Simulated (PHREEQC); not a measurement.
PHREEQC input (ion-association model, wateq4f.dat):

```
SOLUTION 1
  temp 20
  units mol/kgw
  pH 7 charge
  F 0.1
  K 0.63
END
```

Output (species under 1e-08 mol/kgw left out):

```
Initial solution 1.

-----------------------------Solution composition------------------------------

	Elements           Molality       Moles

	F                 1.000e-01   1.000e-01
	K                 6.300e-01   6.300e-01

----------------------------Description of solution----------------------------

                                       pH  =  13.692      Charge balance
                                       pe  =   4.000
                        Activity of water  =   0.979
                 Ionic strength (mol/kgw)  =   6.300e-01
                       Mass of water (kg)  =   1.000e+00
                 Total alkalinity (eq/kg)  =   5.300e-01
                       Temperature (°C)  =  20.00
                  Electrical balance (eq)  =  -5.107e-15
 Percent error, 100*(Cat-|An|)/(Cat+|An|)  =  -0.00
                               Iterations  =  10
                                  Total H  = 1.115424e+02
                                  Total O  = 5.603622e+01

----------------------------Distribution of species----------------------------

                                               Log       Log       Log    mole V
   Species          Molality    Activity  Molality  Activity     Gamma  cm³/mol

   OH-             5.300e-01   3.267e-01    -0.276    -0.486    -0.210     (0)
   H2O             5.551e+01   9.786e-01     1.744    -0.009     0.000     18.05
F             1.000e-01
   F-              1.000e-01   6.164e-02    -1.000    -1.210    -0.210     (0)
K             6.300e-01
   K+              6.300e-01   3.969e-01    -0.201    -0.401    -0.201     (0)

------------------------------Saturation indices-------------------------------

  Phase               SI** log IAP   log K(293 K,   1 atm)

  H2(g)           -35.38    -38.51   -3.13  H2
  H2O(g)           -1.65     -0.01    1.64  H2O
  O2(g)           -14.16    -17.02   -2.85  O2

**For a gas, SI = log10(fugacity). Fugacity = pressure * phi / 1 atm.
  For ideal gases, phi = 1.
```

No solid was allowed to form. Rows of some solids may be left out of the saturation table. The pe isn't typed and stays at its default of 4, so the indices of metals, sulfur and redox gases mean little.
